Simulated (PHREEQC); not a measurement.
PHREEQC input (ion-association model, phreeqc.dat):

```
SOLUTION 1
  temp 20
  units mol/kgw
  pH 7 charge
  N(5) 0.0079
  S(6) 0.00011
  Zn 0.00011
END
```

Output (species under 1e-12 mol/kgw left out):

```
Initial solution 1.

-----------------------------Solution composition------------------------------

	Elements           Molality       Moles

	N(5)              7.900e-03   7.900e-03
	S(6)              1.100e-04   1.100e-04
	Zn                1.100e-04   1.100e-04

----------------------------Description of solution----------------------------

                                       pH  =   2.141      Charge balance
                                       pe  =   4.000
    Specific Conductance (µS/cm,  20°C)  = 2780
                        Density (g/cm³)  =   0.99849
                               Volume (L)  =   1.00203
                        Activity of water  =   1.000
                 Ionic strength (mol/kgw)  =   8.266e-03
                       Mass of water (kg)  =   1.000e+00
                 Total alkalinity (eq/kg)  =  -7.900e-03
                       Temperature (°C)  =  20.00
                  Electrical balance (eq)  =   4.359e-16
 Percent error, 100*(Cat-|An|)/(Cat+|An|)  =   0.00
                               Iterations  =  10
                                  Total H  = 1.110203e+02
                                  Total O  = 5.553036e+01

----------------------------Distribution of species----------------------------

                                               Log       Log       Log    mole V
   Species          Molality    Activity  Molality  Activity     Gamma  cm³/mol

   H+              7.865e-03   7.235e-03    -2.104    -2.141    -0.036      0.00
   OH-             1.041e-12   9.460e-13   -11.982   -12.024    -0.042     -4.27
   H2O             5.551e+01   9.997e-01     1.744    -0.000     0.000     18.05
N(5)          7.900e-03
   NO3-            7.900e-03   7.168e-03    -2.102    -2.145    -0.042     29.03
S(6)          1.100e-04
   SO4-2           7.374e-05   5.097e-05    -4.132    -4.293    -0.160     14.01
   HSO4-           3.540e-05   3.222e-05    -4.451    -4.492    -0.041     39.96
   ZnSO4           8.656e-07   8.673e-07    -6.063    -6.062     0.001     22.58
   Zn(SO4)2-2      5.445e-10   3.736e-10    -9.264    -9.428    -0.164    -17.38
Zn            1.100e-04
   Zn+2            1.091e-04   7.549e-05    -3.962    -4.122    -0.160    -24.83
   ZnSO4           8.656e-07   8.673e-07    -6.063    -6.062     0.001     22.58
   Zn(SO4)2-2      5.445e-10   3.736e-10    -9.264    -9.428    -0.164    -17.38
   ZnOH+           8.545e-12   7.777e-12   -11.068   -11.109    -0.041     (0)

------------------------------Saturation indices-------------------------------

  Phase               SI** log IAP   log K(293 K,   1 atm)

  H2(g)           -12.32    -15.41   -3.09  H2
  H2O(g)           -1.63     -0.00    1.63  H2O
  O2(g)           -60.35    -63.20   -2.85  O2
  Zn(OH)2(e)      -11.34      0.16   11.50  Zn(OH)2

**For a gas, SI = log10(fugacity). Fugacity = pressure * phi / 1 atm.
  For ideal gases, phi = 1.
```

Precipitation was switched off in this run. Species that the database lacks are ignored. Rows of some solids may be left out of the saturation table. The pe isn't typed and stays at its default of 4, so the indices of metals, sulfur and redox gases mean little.
